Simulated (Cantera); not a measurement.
Cantera run:

```python
import numpy as np
import cantera as ct

gas_names = """
    C CF CF2 CF3 CF4 CH CHF3 CH2 CH2F2 CH3 CH3F CH4 C2 C2F2 C2F4 C2H C2HF C2H2,acetylene C2H2,vinylidene
    C2H3,vinyl C2H4 C2H5 C2H6 C3 C3H3,propargyl C3H4,allene C3H4,propyne C3H4,cyclo- C3H5,allyl
    C3H6,propylene C3H6,cyclo- C3H7,n-propyl C3H7,i-propyl C3H8 C4 C4H2 C4H4,1,3-cyclo- C4H6,butadiene
    C4H6,2-butyne C4H6,cyclo- C4H8,1-butene C4H8,cis2-buten C4H8,tr2-butene C4H8,isobutene C4H8,cyclo-
    C4H9,n-butyl C4H9,i-butyl C4H9,s-butyl C4H9,t-butyl C4H10,isobutane C4H10,n-butane C5 C5H6,1,3cyclo-
    C5H8,cyclo- C5H10,1-pentene C5H10,cyclo- C5H11,pentyl C5H11,t-pentyl C5H12,n-pentane C5H12,i-pentane
    CH3C(CH3)2CH3 C6H2 C6H5,phenyl C6H6 C6H10,cyclo- C6H12,1-hexene C6H12,cyclo- C6H13,n-hexyl
    C7H7,benzyl C7H8 C7H14,1-heptene C7H15,n-heptyl C7H16,n-heptane C8H8,styrene C8H10,ethylbenz
    C8H16,1-octene C8H17,n-octyl C8H18,isooctane C8H18,n-octane C9H19,n-nonyl C10H8,naphthale
    C10H21,n-decyl C12H9,o-bipheny C12H10,bipheny F F2 H HF H2 H2F2 H3F3 H4F4 H5F5 H6F6 H7F7
""".split()
cond_names = """
    C(gr) C6H6(L) C7H8(L) C8H18(L),n-octa
""".split()


def load(file, names, dense=False):
    # The tables refer to 1 bar. Condensed volumes are neglected.
    table = {s.name: s for s in ct.Species.list_from_file(file)}
    out = []
    for n in names:
        d = dict(table[n].input_data)
        d["thermo"] = dict(d["thermo"], **{"reference-pressure": 1e5})
        if dense:
            d["equation-of-state"] = {"model": "constant-volume", "density": "1e6 g/cm^3"}
        out.append(ct.Species.from_dict(d))
    return out


gas = ct.Solution(thermo="ideal-gas", species=load("nasa_gas.yaml", gas_names))
cond = {s.name: ct.Solution(thermo="fixed-stoichiometry", species=[s], name=s.name)
        for s in load("nasa_condensed.yaml", cond_names, dense=True)}
atoms = {
    'CF4': {'C': 1, 'F': 4},
    'CH4': {'C': 1, 'H': 4},
}
top_T = {'C(gr)': 4500}  # K; cautious upper limits of use, not melting points


def equilibrate(T, P, feed):
    n = {}
    for name, mol in feed.items():
        for a, k in atoms[name].items():
            n[a] = n.get(a, 0.0) + k * mol
    gas.TPX = T, P, n
    mass = sum(n.values()) * gas.mean_molecular_weight
    gas.equilibrate("TP")
    valid = [c for c in cond.values() if c.min_temp <= T <= top_T.get(c.name, c.max_temp)]
    mix = ct.Mixture([(gas, mass / gas.mean_molecular_weight)] + [(c, 0.0) for c in valid])
    mix.T, mix.P = T, P
    mix.equilibrate("TP", solver="vcs", rtol=1e-11, max_steps=5000)
    return mix


results = []
T = 2725  # K
P = 100000  # Pa
for m in [0.084, 0.1, 0.12, 0.14, 0.17, 0.21, 0.25, 0.3, 0.35, 0.42]:
    feed = {'CF4': 1, 'CH4': m}  # mol
    mix = equilibrate(T, P, feed)
    results.append((T, P, feed, dict(zip(mix.species_names, mix.species_moles))))

top = {s: max(r[3][s] / sum(r[3][g] for g in gas_names) for r in results) for s in gas_names}
cols = sorted((s for s in top if top[s] > 0.0001), key=lambda s: -top[s])[:8]
seen = [c for c in cond_names if any(r[3].get(c, 0) > 1e-12 for r in results)]
print("log10 of partial pressures in bar; condensed amounts in mol")
print(f"{'n(CH4)':>10s}" + "".join(f"{s[:9]:>10s}" for s in cols + seen))
for T, P, feed, n in results:
    ng = sum(n[g] for g in gas_names)
    print(f"{feed['CH4']:10.4g}" + "".join(f"{np.log10(max(n[s] / ng * P / 1e5, 1e-99)):10.3f}" for s in cols)
          + "".join(f"{n.get(c, 0):10.4g}" for c in seen))
```

Result:

```
log10 of partial pressures in bar; condensed amounts in mol
    n(CH4)        HF       CF2       CF4         F       CF3        CF     C(gr)
     0.084    -0.716    -0.578    -0.493    -0.730    -1.491    -2.486         0
       0.1    -0.655    -0.546    -0.540    -0.769    -1.499    -2.415         0
      0.12    -0.595    -0.512    -0.602    -0.817    -1.513    -2.333         0
      0.14    -0.546    -0.482    -0.669    -0.865    -1.531    -2.256         0
      0.17    -0.488    -0.447    -0.777    -0.937    -1.568    -2.149 0.0009908
      0.21    -0.419    -0.479    -0.841    -0.953    -1.616    -2.165   0.09004
      0.25    -0.365    -0.511    -0.905    -0.969    -1.664    -2.181    0.1802
       0.3    -0.311    -0.552    -0.987    -0.989    -1.725    -2.201    0.2944
      0.35    -0.268    -0.594    -1.070    -1.010    -1.788    -2.222    0.4101
      0.42    -0.219    -0.655    -1.193    -1.041    -1.880    -2.253    0.5745
```

Cantera equilibrium calculation (NASA polynomials, part measured and part estimated; ideal gas, pure solids and liquids). The tables' values for C2F4 are old estimates; treat these amounts as uncertain. Gases not in the tables: C2F6 and larger saturated fluorocarbons.
